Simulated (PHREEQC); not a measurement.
Part of a PHREEQC output (ion-association model, wateq4f.dat) (species under 1e-09 mol/kgw left out):

```
Initial solution 1.

-----------------------------Solution composition------------------------------

	Elements           Molality       Moles

	Cl                5.400e-03   5.400e-03
	F                 7.230e-01   7.230e-01
	N(-3)             1.300e-02   1.300e-02

----------------------------Description of solution----------------------------

                                       pH  =   1.745      Charge balance
                                       pe  =   4.000
                        Activity of water  =   0.990
                 Ionic strength (mol/kgw)  =   3.384e-02
                       Mass of water (kg)  =   1.000e+00
                 Total alkalinity (eq/kg)  =  -7.154e-01
                       Temperature (°C)  =  50.00
                  Electrical balance (eq)  =  -2.943e-14
 Percent error, 100*(Cat-|An|)/(Cat+|An|)  =  -0.00
                               Iterations  =  10
                                  Total H  = 1.117798e+02
                                  Total O  = 5.550622e+01

----------------------------Distribution of species----------------------------

                                               Log       Log       Log    mole V
   Species          Molality    Activity  Molality  Activity     Gamma  cm³/mol

   H+              2.084e-02   1.801e-02    -1.681    -1.745    -0.063      0.00
   H2O             5.551e+01   9.899e-01     1.744    -0.004     0.000     18.23
Cl            5.400e-03
   Cl-             5.400e-03   4.487e-03    -2.268    -2.348    -0.080     (0)
F             7.230e-01
   HF              3.806e-01   3.835e-01    -0.420    -0.416     0.003     (0)
   H2F2            1.481e-01   1.493e-01    -0.829    -0.826     0.003     (0)
   HF2-            1.776e-02   1.474e-02    -1.751    -1.831    -0.081     (0)
   F-              1.068e-02   8.861e-03    -1.972    -2.052    -0.081     (0)
N(-3)         1.300e-02
   NH4+            1.300e-02   1.087e-02    -1.886    -1.964    -0.078     (0)
   NH3             1.745e-09   1.745e-09    -8.758    -8.758     0.000     (0)

------------------------------Saturation indices-------------------------------

  Phase               SI** log IAP   log K(323 K,   1 atm)

  H2(g)           -11.49    -14.74   -3.25  H2
  H2O(g)           -0.92     -0.00    0.91  H2O
  NH3(g)          -10.06     -8.76    1.31  NH3
  O2(g)           -52.44    -55.47   -3.03  O2

**For a gas, SI = log10(fugacity). Fugacity = pressure * phi / 1 atm.
  For ideal gases, phi = 1.
```

### Question
What share of the F does its main species hold, and what mean charge does dissolved F carry?

### Answer
HF holds 53 % of the F; over all its species the charge per F is -0.04.

This is a speciation only: nothing precipitates in the calculation. Complexes and solids missing from the database can't appear. wateq4f.dat counts part of the HF as a dimer, H2F2, which phreeqc.dat doesn't know; its constant is uncertain. Away from 25 °C the constants follow the database's enthalpies or fits; those with neither stay at their 25 °C values. Rows of some solids may be left out of the saturation table. The pe isn't typed and stays at its default of 4, so the indices of metals, sulfur and redox gases mean little. Solids whose constants lack an enthalpy keep their 25 °C log K in the table.
